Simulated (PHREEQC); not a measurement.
Part of a PHREEQC output (ion-association model, phreeqc.dat) (species under 1e-09 mol/kgw left out):

```
Initial solution 1.

-----------------------------Solution composition------------------------------

	Elements           Molality       Moles

	Ca                2.000e-04   2.000e-04
	Na                1.000e-04   1.000e-04
	S(-2)             1.000e-04   1.000e-04
	S(6)              2.000e-04   2.000e-04

----------------------------Description of solution----------------------------

                                       pH  =   8.446      Charge balance
                                       pe  =   4.000
    Specific Conductance (µS/cm,  25°C)  = 63
                        Density (g/cm³)  =   0.99707
                               Volume (L)  =   1.00297
                        Activity of water  =   1.000
                 Ionic strength (mol/kgw)  =   8.791e-04
                       Mass of water (kg)  =   1.000e+00
                 Total alkalinity (eq/kg)  =   1.000e-04
                       Temperature (°C)  =  25.00
                  Electrical balance (eq)  =  -5.963e-19
 Percent error, 100*(Cat-|An|)/(Cat+|An|)  =  -0.00
                               Iterations  =   6
                                  Total H  = 1.110125e+02
                                  Total O  = 5.550702e+01

---------------------------------Redox couples---------------------------------

	Redox couple             pe  Eh (volts)

	S(-2)/S(6)          -5.2636     -0.3114

----------------------------Distribution of species----------------------------

                                               Log       Log       Log    mole V
   Species          Molality    Activity  Molality  Activity     Gamma  cm³/mol

   OH-             2.926e-06   2.830e-06    -5.534    -5.548    -0.015     -4.11
   H+              3.693e-09   3.577e-09    -8.433    -8.446    -0.014      0.00
   H2O             5.551e+01   1.000e+00     1.744    -0.000     0.000     18.07
Ca            2.000e-04
   Ca+2            1.948e-04   1.706e-04    -3.710    -3.768    -0.058    -18.15
   CaSO4           5.173e-06   5.174e-06    -5.286    -5.286     0.000      7.50
   CaOH+           8.187e-09   7.917e-09    -8.087    -8.101    -0.015     (0)
Na            1.000e-04
   Na+             9.991e-05   9.664e-05    -4.000    -4.015    -0.014     -1.48
   NaSO4-          8.536e-08   8.258e-08    -7.069    -7.083    -0.014     13.72
S(-2)         1.000e-04
   HS-             9.706e-05   9.385e-05    -4.013    -4.028    -0.015     20.60
   H2S             2.935e-06   2.935e-06    -5.532    -5.532     0.000     37.16
   S-2             3.619e-09   3.169e-09    -8.441    -8.499    -0.058     (0)
S(6)          2.000e-04
   SO4-2           1.947e-04   1.705e-04    -3.711    -3.768    -0.058     14.50
   CaSO4           5.173e-06   5.174e-06    -5.286    -5.286     0.000      7.50
   NaSO4-          8.536e-08   8.258e-08    -7.069    -7.083    -0.014     13.72

------------------------------Saturation indices-------------------------------

  Phase               SI** log IAP   log K(298 K,   1 atm)

  Gypsum           -2.96     -7.54   -4.58  CaSO4:2H2O
  H2(g)           -24.94    -28.04   -3.10  H2
  H2O(g)           -1.50     -0.00    1.50  H2O
  H2S(g)           -4.48    -12.47   -7.99  H2S
  O2(g)           -33.40    -36.29   -2.89  O2
  Sulfur           14.48     19.36    4.88  S

**For a gas, SI = log10(fugacity). Fugacity = pressure * phi / 1 atm.
  For ideal gases, phi = 1.
```

Q: What share of the Ca does its main species hold, and what mean charge does dissolved Ca carry?

A: Ca+2 holds 97 % of the Ca; over all its species the charge per Ca is 1.95.

This is a speciation only: nothing precipitates in the calculation. Rows of some solids may be left out of the saturation table. The pe isn't typed and stays at its default of 4, so the indices of metals, sulfur and redox gases mean little.
